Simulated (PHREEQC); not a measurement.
Part of a PHREEQC output (ion-association model, wateq4f.dat) (species under 1e-09 mol/kgw left out):

```
Initial solution 1.

-----------------------------Solution composition------------------------------

	Elements           Molality       Moles

	Al                3.000e-03   3.000e-03
	C(4)              3.300e-04   3.300e-04
	K                 2.100e-02   2.100e-02
	N(5)              9.000e-03   9.000e-03

----------------------------Description of solution----------------------------

                                       pH  =  11.545      Charge balance
                                       pe  =   4.000
                        Activity of water  =   0.999
                 Ionic strength (mol/kgw)  =   2.132e-02
                       Mass of water (kg)  =   1.000e+00
                 Total alkalinity (eq/kg)  =   2.100e-02
                       Total CO2 (mol/kg)  =   3.300e-04
                       Temperature (°C)  =  35.00
                  Electrical balance (eq)  =  -2.941e-13
 Percent error, 100*(Cat-|An|)/(Cat+|An|)  =  -0.00
                               Iterations  =  11
                                  Total H  = 1.110328e+02
                                  Total O  = 5.555456e+01

----------------------------Distribution of species----------------------------

                                               Log       Log       Log    mole V
   Species          Molality    Activity  Molality  Activity     Gamma  cm³/mol

   OH-             8.351e-03   7.192e-03    -2.078    -2.143    -0.065     (0)
   H2O             5.551e+01   9.993e-01     1.744    -0.000     0.000     18.12
Al            3.000e-03
   Al(OH)4-        3.000e-03   2.599e-03    -2.523    -2.585    -0.062     (0)
   Al(OH)3         3.327e-09   3.344e-09    -8.478    -8.476     0.002     (0)
C(4)          3.300e-04
   CO3-2           3.193e-04   1.835e-04    -3.496    -3.736    -0.241     (0)
   HCO3-           1.075e-05   9.357e-06    -4.969    -5.029    -0.060     (0)
K             2.100e-02
   K+              2.100e-02   1.810e-02    -1.678    -1.742    -0.065     (0)
N(5)          9.000e-03
   NO3-            9.000e-03   7.727e-03    -2.046    -2.112    -0.066     (0)

------------------------------Saturation indices-------------------------------

  Phase               SI** log IAP   log K(308 K,   1 atm)

  Al(OH)3(a)       -2.64      7.53   10.17  Al(OH)3
  Boehmite         -0.38      7.53    7.91  AlOOH
  CO2(g)           -8.69    -10.26   -1.58  CO2
  Diaspore          1.24      7.53    6.29  AlOOH
  Gibbsite         -0.03      7.53    7.57  Al(OH)3
  H2(g)           -31.09    -34.28   -3.19  H2
  H2O(g)           -1.26     -0.00    1.26  H2O
  O2(g)           -17.74    -20.70   -2.96  O2

**For a gas, SI = log10(fugacity). Fugacity = pressure * phi / 1 atm.
  For ideal gases, phi = 1.
```

Problem. What share of the C does its main species hold, and what mean charge does dissolved C carry?

Solution. CO3-2 holds 97 % of the C; over all its species the charge per C is -1.97.

This is a speciation only: nothing precipitates in the calculation. Rows of some solids may be left out of the saturation table. The pe isn't typed and stays at its default of 4, so the indices of metals, sulfur and redox gases mean little. Solids whose constants lack an enthalpy keep their 25 °C log K in the table.
